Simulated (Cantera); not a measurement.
Predominance diagram of Cu at 1250 K against the partial pressures of O2 and H2O (log10, bar). Standard-state values (1 bar) from the NASA 1993 polynomials, evaluated with Cantera. Candidates: Cu(s), CuO(s), Cu(OH)2(s), Cu2O(s). Only these pure phases compete in this equilibrium. 

```
log p(H2O) \ log p(O2)
        columns: -14, -13.4, -12.8, -12.2, -11.6, -11, -10.3, -9.7, -9.1, -8.5, -7.9, -7.3, -6.7, -6.1, -5.5, -4.9, -4.3, -3.7, -3, -2.4, -1.8, -1.2, -0.6, 0
      1  A A A A A A A A A A A A A B B B B B B B B B C C
   -0.1  A A A A A A A A A A A A A B B B B B B B B B C C
   -1.2  A A A A A A A A A A A A A B B B B B B B B B C C
   -2.3  A A A A A A A A A A A A A B B B B B B B B B C C
   -3.4  A A A A A A A A A A A A A B B B B B B B B B C C
   -4.5  A A A A A A A A A A A A A B B B B B B B B B C C
   -5.5  A A A A A A A A A A A A A B B B B B B B B B C C
   -6.6  A A A A A A A A A A A A A B B B B B B B B B C C
   -7.7  A A A A A A A A A A A A A B B B B B B B B B C C
   -8.8  A A A A A A A A A A A A A B B B B B B B B B C C
   -9.9  A A A A A A A A A A A A A B B B B B B B B B C C
    -11  A A A A A A A A A A A A A B B B B B B B B B C C
```

A: Cu(s); B: Cu2O(s); C: CuO(s).
